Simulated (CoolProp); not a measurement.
A single-stage vapour-compression cycle with the fluid: evaporating at 249.15 K (dew point), condensing at 315.15 K (bubble point), superheat 8 K, subcooling 0 K, compressor efficiency 0.9, no pressure losses. The same conditions are run with several fluids, on thermodynamics alone (safety and materials aside).

Computed with CoolProp (reference Helmholtz-energy equation of state of each fluid (R1233zd(E): Akasaka 2022; R11: Jacobsen 1992; isopentane: Lemmon 2006; cis-2-butene: Lemmon 2005; R134a: Tillner-Roth 1994; R1234yf: Lemmon 2022)).

Rank R1233zd(E), R11, isopentane, cis-2-butene, R134a, R1234yf by cooling COP, highest first.

R11 (2.75), cis-2-butene (2.66), R1233zd(E) (2.61), isopentane (2.56), R134a (2.40), R1234yf (2.20)

```json
[
 {"fluid": "R1233zd(E)", "pressure ratio": "15.3", "discharge temperature (K)": "333.0", "refrigerating effect (kJ/kg)": "143", "volumetric capacity (kJ/m³)": "132"},
 {"fluid": "R11", "pressure ratio": "14.5", "discharge temperature (K)": "352.1", "refrigerating effect (kJ/kg)": "145", "volumetric capacity (kJ/m³)": "120"},
 {"fluid": "isopentane", "pressure ratio": "14.8", "discharge temperature (K)": "321.0", "refrigerating effect (kJ/kg)": "246", "volumetric capacity (kJ/m³)": "91.1"},
 {"fluid": "cis-2-butene", "pressure ratio": "11.7", "discharge temperature (K)": "343.2", "refrigerating effect (kJ/kg)": "306", "volumetric capacity (kJ/m³)": "250"},
 {"fluid": "R134a", "pressure ratio": "9.63", "discharge temperature (K)": "337.8", "refrigerating effect (kJ/kg)": "131", "volumetric capacity (kJ/m³)": "725"},
 {"fluid": "R1234yf", "pressure ratio": "8.37", "discharge temperature (K)": "323.2", "refrigerating effect (kJ/kg)": "96.1", "volumetric capacity (kJ/m³)": "690"}
]
```
